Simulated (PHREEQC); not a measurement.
Part of a PHREEQC output (ion-association model, wateq4f.dat) (species under 1e-09 mol/kgw left out):

```
Initial solution 1.

-----------------------------Solution composition------------------------------

	Elements           Molality       Moles

	B                 5.300e-04   5.300e-04
	C(4)              1.200e-02   1.200e-02
	Cs                8.900e-03   8.900e-03
	Na                2.400e-02   2.400e-02

----------------------------Description of solution----------------------------

                                       pH  =  11.848      Charge balance
                                       pe  =   4.000
                        Activity of water  =   0.999
                 Ionic strength (mol/kgw)  =   4.074e-02
                       Mass of water (kg)  =   1.000e+00
                 Total alkalinity (eq/kg)  =   3.290e-02
                       Total CO2 (mol/kg)  =   1.200e-02
                       Temperature (°C)  =  25.00
                  Electrical balance (eq)  =  -1.518e-15
 Percent error, 100*(Cat-|An|)/(Cat+|An|)  =  -0.00
                               Iterations  =   9
                                  Total H  = 1.110222e+02
                                  Total O  = 5.555236e+01

----------------------------Distribution of species----------------------------

                                               Log       Log       Log    mole V
   Species          Molality    Activity  Molality  Activity     Gamma  cm³/mol

   OH-             8.549e-03   7.053e-03    -2.068    -2.152    -0.084     (0)
   H2O             5.551e+01   9.991e-01     1.744    -0.000     0.000     18.07
B             5.300e-04
   H2BO3-          5.289e-04   4.316e-04    -3.277    -3.365    -0.088     (0)
   H3BO3           1.054e-06   1.064e-06    -5.977    -5.973     0.004     (0)
C(4)          1.200e-02
   CO3-2           9.830e-03   4.890e-03    -2.007    -2.311    -0.303     (0)
   NaCO3-          1.992e-03   1.673e-03    -2.701    -2.776    -0.076     (0)
   HCO3-           1.761e-04   1.479e-04    -3.754    -3.830    -0.076     (0)
   NaHCO3          1.514e-06   1.528e-06    -5.820    -5.816     0.004     (0)
Cs            8.900e-03
   Cs+             8.900e-03   7.413e-03    -2.051    -2.130    -0.079     (0)
Na            2.400e-02
   Na+             2.201e-02   1.838e-02    -1.657    -1.736    -0.078     (0)
   NaCO3-          1.992e-03   1.673e-03    -2.701    -2.776    -0.076     (0)
   NaHCO3          1.514e-06   1.528e-06    -5.820    -5.816     0.004     (0)

------------------------------Saturation indices-------------------------------

  Phase               SI** log IAP   log K(298 K,   1 atm)

  CO2(g)           -7.86     -9.33   -1.47  CO2
  H2(g)           -31.70    -34.85   -3.15  H2
  H2O(g)           -1.51     -0.00    1.51  H2O
  Nahcolite        -5.02     -5.57   -0.55  NaHCO3
  Natron           -4.48     -5.79   -1.31  Na2CO3:10H2O
  O2(g)           -19.80    -22.69   -2.89  O2
  Thermonatrite    -5.91     -5.78    0.12  Na2CO3:H2O
  Trona           -10.55    -11.35   -0.80  NaHCO3:Na2CO3:2H2O

**For a gas, SI = log10(fugacity). Fugacity = pressure * phi / 1 atm.
  For ideal gases, phi = 1.
```

Q: What share of the Na does its main species hold, and what mean charge does dissolved Na carry?

A: Na+ holds 92 % of the Na; over all its species the charge per Na is 0.83.

No solid was allowed to form. Rows of some solids may be left out of the saturation table. The pe isn't typed and stays at its default of 4, so the indices of metals, sulfur and redox gases mean little.
